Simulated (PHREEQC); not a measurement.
PHREEQC input (Pitzer model, pitzer.dat):

```
SOLUTION 1
  temp 49
  units mmol/kgw
  pH 7 charge
  S(6) 0.22
  Cl 0.262
  Na 0.022
  K 0.24
END
```

Output (species under 1e-12 mol/kgw left out):

```
Initial solution 1.

-----------------------------Solution composition------------------------------

	Elements           Molality       Moles

	Cl                2.620e-04   2.620e-04
	K                 2.400e-04   2.400e-04
	Na                2.200e-05   2.200e-05
	S(6)              2.200e-04   2.200e-04

----------------------------Description of solution----------------------------

                                       pH  =   3.387      Charge balance
                                       pe  =   4.000
    Specific Conductance (µS/cm,  49°C)  = 344
                        Density (g/cm³)  =   0.98851
                               Volume (L)  =   1.01167
                        Activity of water  =   1.000
                 Ionic strength (mol/kgw)  =   8.931e-04
                       Mass of water (kg)  =   1.000e+00
                 Total alkalinity (eq/kg)  =  -4.400e-04
                       Temperature (°C)  =  49.00
                  Electrical balance (eq)  =   1.066e-12
 Percent error, 100*(Cat-|An|)/(Cat+|An|)  =   0.00
                               Iterations  =  11
                         Gamma iterations  =   3
                      Osmotic coefficient  =   0.98202
                         Density of water  =   0.98848
                                  Total H  = 1.110129e+02
                                  Total O  = 5.550710e+01

----------------------------Distribution of species----------------------------

                                                    MacInnes  MacInnes
                                MacInnes       Log       Log       Log    mole V
   Species          Molality    Activity  Molality  Activity     Gamma  cm³/mol

   H+              4.256e-04   4.103e-04    -3.371    -3.387    -0.016      0.00
   OH-             1.302e-10   1.256e-10    -9.885    -9.901    -0.016     -3.79
   H2O             5.551e+01   1.000e+00     1.744    -0.000     0.000     18.23
Cl            2.620e-04
   Cl-             2.620e-04   2.529e-04    -3.582    -3.597    -0.015     18.24
K             2.400e-04
   K+              2.400e-04   2.315e-04    -3.620    -3.635    -0.016      9.56
Na            2.200e-05
   Na+             2.200e-05   2.122e-05    -4.658    -4.673    -0.016     -0.56
S(6)          2.200e-04
   SO4-2           2.056e-04   1.783e-04    -3.687    -3.749    -0.062     15.84
   HSO4-           1.444e-05   1.394e-05    -4.841    -4.856    -0.015     41.24

------------------------------Saturation indices-------------------------------

  Phase               SI** log IAP   log K(322 K,   1 atm)

  Arcanite         -9.38    -11.02   -1.64  K2SO4
  Glaserite       -19.60    -23.08   -3.48  NaK3(SO4)2
  H2O(g)           -0.94     -0.00    0.94  H2O
  Halite           -9.89     -8.27    1.62  NaCl
  Mirabilite      -12.70    -13.10   -0.39  Na2SO4:10H2O
  Misenite        -64.84    -75.65  -10.81  K8H6(SO4)7
  Sylvite          -8.34     -7.23    1.11  KCl
  Thenardite      -12.68    -13.10   -0.42  Na2SO4

**For a gas, SI = log10(fugacity). Fugacity = pressure * phi / 1 atm.
  For ideal gases, phi = 1.
```

This is a speciation only: nothing precipitates in the calculation. At this temperature some constants are extrapolated from 25 °C, and those without enthalpy data are left unchanged. Rows of some solids may be left out of the saturation table. The pe isn't typed and stays at its default of 4, so the indices of metals, sulfur and redox gases mean little. Solids whose constants lack an enthalpy keep their 25 °C log K in the table.
